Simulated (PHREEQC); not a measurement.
Predominance of Fe at 25 °C: total Fe 3e-06 mol/kgw, in an inert sodium salt; pH is set by adding NaOH or an inert acid, and the ionic strength runs from 0.010 to 0.15 mol/kgw over the map. No CO2 enters from the air. The second axis is pe, inside the stability field of water, with full redox equilibrium. The run lets Hematite, Magnetite precipitate or redissolve, and no other solid.  Each point names the form that holds most of the Fe.

The numbers come from PHREEQC with the ion-association model, wateq4f.dat.

Task: Which form predominates at each of these points? (1) pH 9, pe 3 (Eh 0.18 V); (2) pH 9, pe -7 (Eh -0.41 V); (3) pH 1, pe 4 (Eh 0.24 V); (4) pH 3, pe 4 (Eh 0.24 V); (5) pH 12, pe -10 (Eh -0.59 V); (6) pH 13, pe 0 (Eh 0.00 V).

Result: (1) Hematite (solid); (2) Magnetite (solid); (3) Fe+2; (4) Fe+2; (5) Magnetite (solid); (6) Hematite (solid).

Phases and species missing from the database can't appear, and slow reactions may keep a real system off this map.  Solid Fe(OH)2 and iron metal are not in the database.
